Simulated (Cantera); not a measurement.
Feed: 1 mol PbO, 0.07 mol CO, 0.29 mol N2, at 575 °C and 1.33 mbar.

These are equilibrium values from Cantera (NASA tables, ideal gas, pure condensed phases), not measurements of a reactor. Candidate condensed phases: C, Pb, PbO, PbO2, Pb3O4; 27 gas species. The numbers say what is thermodynamically allowed, not how fast it happens.

Base state: N2 0.805, CO2 0.194, Pb 0.000225 (mole fractions); condensed: Pb(l) + PbO(yellow).

Problem. What changes in the equilibrium state with this change: 0.081 mol CH4 added?

Solution. 
```json
[
 {"species": "N2", "before": "0.805", "after": "0.481"},
 {"species": "H2O", "before": "0", "after": "0.269"},
 {"species": "CO2", "before": "0.194", "after": "0.250"},
 {"species": "Pb", "before": "0.000225", "after": "0.000225"},
 {"species": "H2", "before": "0", "after": "2.14e-5"},
 {"species": "Pb(l), mol", "before": "0.0699", "after": "0.394"},
 {"species": "PbO(yellow), mol", "before": "0.930", "after": "0.606"}
]
```
Further candidate phases: C6H6, C7H8, C8H18, H2O.
